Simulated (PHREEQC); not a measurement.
Part of a PHREEQC output (ion-association model, phreeqc.dat) (species under 1e-09 mol/kgw left out):

```
Initial solution 1.

-----------------------------Solution composition------------------------------

	Elements           Molality       Moles

	C(4)              3.000e-01   3.000e-01
	Mg                8.400e-03   8.400e-03
	N(-3)             3.000e-01   3.000e-01
	S(6)              8.400e-03   8.400e-03

----------------------------Description of solution----------------------------

                                       pH  =   7.740      Charge balance
                                       pe  =   4.000
    Specific Conductance (µS/cm,  25°C)  = 26691
                        Density (g/cm³)  =   1.00821
                               Volume (L)  =   1.01624
                        Activity of water  =   0.990
                 Ionic strength (mol/kgw)  =   3.123e-01
                       Mass of water (kg)  =   1.000e+00
                 Total alkalinity (eq/kg)  =   3.000e-01
                       Total CO2 (mol/kg)  =   3.000e-01
                       Temperature (°C)  =  25.00
                  Electrical balance (eq)  =   5.725e-16
 Percent error, 100*(Cat-|An|)/(Cat+|An|)  =   0.00
                               Iterations  =   8
                                  Total H  = 1.124966e+02
                                  Total O  = 5.643191e+01

----------------------------Distribution of species----------------------------

                                               Log       Log       Log    mole V
   Species          Molality    Activity  Molality  Activity     Gamma  cm³/mol

   OH-             8.201e-07   5.500e-07    -6.086    -6.260    -0.174     -3.27
   H+              2.333e-08   1.821e-08    -7.632    -7.740    -0.107      0.00
   H2O             5.551e+01   9.897e-01     1.744    -0.005     0.000     18.07
C(4)          3.000e-01
   HCO3-           2.856e-01   2.054e-01    -0.544    -0.687    -0.143     25.90
   CO2             7.910e-03   8.500e-03    -2.102    -2.071     0.031     34.43
   MgHCO3+         3.973e-03   2.721e-03    -2.401    -2.565    -0.164      5.75
   CO3-2           1.977e-03   5.289e-04    -2.704    -3.277    -0.573     -3.13
   MgCO3           5.318e-04   5.714e-04    -3.274    -3.243     0.031    -17.09
   (CO2)2          1.234e-06   1.326e-06    -5.909    -5.877     0.031     68.87
Mg            8.400e-03
   MgHCO3+         3.973e-03   2.721e-03    -2.401    -2.565    -0.164      5.75
   Mg+2            3.620e-03   1.132e-03    -2.441    -2.946    -0.505    -20.76
   MgCO3           5.318e-04   5.714e-04    -3.274    -3.243     0.031    -17.09
   MgSO4           2.746e-04   2.951e-04    -3.561    -3.530     0.031      5.84
   MgOH+           3.013e-07   2.234e-07    -6.521    -6.651    -0.130     (0)
N(-3)         3.000e-01
   NH4+            2.910e-01   1.856e-01    -0.536    -0.732    -0.195     18.31
   NH3             5.403e-03   5.806e-03    -2.267    -2.236     0.031     24.42
   NH4SO4-         3.628e-03   2.658e-03    -2.440    -2.575    -0.135     38.86
S(6)          8.400e-03
   SO4-2           4.498e-03   1.112e-03    -2.347    -2.954    -0.607     16.50
   NH4SO4-         3.628e-03   2.658e-03    -2.440    -2.575    -0.135     38.86
   MgSO4           2.746e-04   2.951e-04    -3.561    -3.530     0.031      5.84
   HSO4-           2.687e-09   1.969e-09    -8.571    -8.706    -0.135     40.75

------------------------------Saturation indices-------------------------------

  Phase               SI** log IAP   log K(298 K,   1 atm)

  CO2(g)           -0.60     -2.07   -1.47  CO2
  H2(g)           -23.53    -26.63   -3.10  H2
  H2O(g)           -1.51     -0.00    1.50  H2O
  NH3(g)           -4.03     -2.24    1.80  NH3
  O2(g)           -36.24    -39.13   -2.89  O2

**For a gas, SI = log10(fugacity). Fugacity = pressure * phi / 1 atm.
  For ideal gases, phi = 1.
```

**Question.** What share of the Mg does its main species hold, and what mean charge does dissolved Mg carry?

**Answer.** MgHCO3+ holds 47 % of the Mg; over all its species the charge per Mg is 1.33.

This is a speciation only: nothing precipitates in the calculation. Carbamate, which ammonia and carbonate form, is missing from the database. Rows of some solids may be left out of the saturation table. The pe isn't typed and stays at its default of 4, so the indices of metals, sulfur and redox gases mean little.
